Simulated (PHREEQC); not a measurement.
Consider water at 40 °C with 0.21 mol Fe(NO3)3 and 0.0028 mol KCl per kg of water. Closed to the air; pH follows from the charge balance.

Equilibrium calculation in PHREEQC: ion-association model, phreeqc.dat.

Task: Give the saturation index SI = log(IAP/K) of Hematite (Fe2O3), Goethite (FeOOH), before anything precipitates. Which could form?

Result: Hematite +9.98; Goethite +3.95. Supersaturated: Hematite, Goethite. (pH 1.48.)

The ionic strength is past about 0.7 mol/kgw, beyond the range of this activity model, so the values are rough. Constants without temperature data keep their 25 °C values here.
